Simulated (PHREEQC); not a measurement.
Part of a PHREEQC output (ion-association model, wateq4f.dat) (species under 1e-09 mol/kgw left out):

```
Initial solution 1.

-----------------------------Solution composition------------------------------

	Elements           Molality       Moles

	Ca                2.330e-03   2.330e-03
	Cl                2.274e-03   2.274e-03  Charge balance
	F                 1.170e-04   1.170e-04
	K                 8.627e-05   8.627e-05
	Mg                1.285e-03   1.285e-03
	Na                7.315e-03   7.315e-03
	S(6)              6.356e-03   6.356e-03

----------------------------Description of solution----------------------------

                                       pH  =   3.510
                                       pe  =   9.500
                        Activity of water  =   1.000
                 Ionic strength (mol/kgw)  =   2.092e-02
                       Mass of water (kg)  =   1.000e+00
                 Total alkalinity (eq/kg)  =  -4.731e-04
                       Temperature (°C)  =  20.00
                  Electrical balance (eq)  =  -3.816e-17
 Percent error, 100*(Cat-|An|)/(Cat+|An|)  =  -0.00
                               Iterations  =   9
                                  Total H  = 1.110129e+02
                                  Total O  = 5.553164e+01

----------------------------Distribution of species----------------------------

                                               Log       Log       Log    mole V
   Species          Molality    Activity  Molality  Activity     Gamma  cm³/mol

   H+              3.478e-04   3.090e-04    -3.459    -3.510    -0.051      0.00
   H2O             5.551e+01   9.997e-01     1.744    -0.000     0.000     18.05
Ca            2.330e-03
   Ca+2            1.744e-03   1.020e-03    -2.758    -2.992    -0.233     (0)
   CaSO4           5.842e-04   5.871e-04    -3.233    -3.231     0.002     (0)
   CaHSO4+         1.152e-06   1.002e-06    -5.939    -5.999    -0.061     (0)
   CaF+            6.475e-07   5.665e-07    -6.189    -6.247    -0.058     (0)
Cl            2.274e-03
   Cl-             2.274e-03   1.970e-03    -2.643    -2.706    -0.062     (0)
F             1.170e-04
   F-              8.298e-05   7.182e-05    -4.081    -4.144    -0.063     (0)
   HF              3.030e-05   3.045e-05    -4.519    -4.516     0.002     (0)
   MgF+            2.760e-06   2.402e-06    -5.559    -5.619    -0.060     (0)
   CaF+            6.475e-07   5.665e-07    -6.189    -6.247    -0.058     (0)
   NaF             2.583e-07   2.595e-07    -6.588    -6.586     0.002     (0)
   HF2-            9.296e-09   8.046e-09    -8.032    -8.094    -0.063     (0)
   H2F2            2.873e-09   2.887e-09    -8.542    -8.540     0.002     (0)
K             8.627e-05
   K+              8.464e-05   7.331e-05    -4.072    -4.135    -0.062     (0)
   KSO4-           1.631e-06   1.426e-06    -5.788    -5.846    -0.058     (0)
Mg            1.285e-03
   Mg+2            9.381e-04   5.551e-04    -3.028    -3.256    -0.228     (0)
   MgSO4           3.437e-04   3.454e-04    -3.464    -3.462     0.002     (0)
   MgF+            2.760e-06   2.402e-06    -5.559    -5.619    -0.060     (0)
Na            7.315e-03
   Na+             7.209e-03   6.280e-03    -2.142    -2.202    -0.060     (0)
   NaSO4-          1.054e-04   9.221e-05    -3.977    -4.035    -0.058     (0)
   NaF             2.583e-07   2.595e-07    -6.588    -6.586     0.002     (0)
S(6)          6.356e-03
   SO4-2           5.226e-03   3.026e-03    -2.282    -2.519    -0.237     (0)
   CaSO4           5.842e-04   5.871e-04    -3.233    -3.231     0.002     (0)
   MgSO4           3.437e-04   3.454e-04    -3.464    -3.462     0.002     (0)
   NaSO4-          1.054e-04   9.221e-05    -3.977    -4.035    -0.058     (0)
   HSO4-           9.386e-05   8.169e-05    -4.028    -4.088    -0.060     (0)
   KSO4-           1.631e-06   1.426e-06    -5.788    -5.846    -0.058     (0)
   CaHSO4+         1.152e-06   1.002e-06    -5.939    -5.999    -0.061     (0)

------------------------------Saturation indices-------------------------------

  Phase               SI** log IAP   log K(293 K,   1 atm)

  Brucite         -13.41      3.76   17.18  Mg(OH)2
  Epsomite         -3.60     -5.78   -2.18  MgSO4:7H2O
  Fluorite         -0.62    -11.28  -10.66  CaF2
  Gypsum           -0.93     -5.51   -4.58  CaSO4:2H2O
  H2(g)           -26.02    -29.15   -3.13  H2
  H2O(g)           -1.64     -0.00    1.64  H2O
  Halite           -6.48     -4.91    1.57  NaCl
  Mirabilite       -5.57     -6.92   -1.35  Na2SO4:10H2O
  O2(g)           -32.87    -35.73   -2.85  O2
  Portlandite     -19.16      4.03   23.19  Ca(OH)2
  Thenardite       -6.75     -6.92   -0.17  Na2SO4

**For a gas, SI = log10(fugacity). Fugacity = pressure * phi / 1 atm.
  For ideal gases, phi = 1.
```

What share of the Ca does its main species hold, and what mean charge does dissolved Ca carry?

Ca+2 holds 75 % of the Ca; over all its species the charge per Ca is 1.50.

Precipitation was switched off in this run. Rows of some solids may be left out of the saturation table.
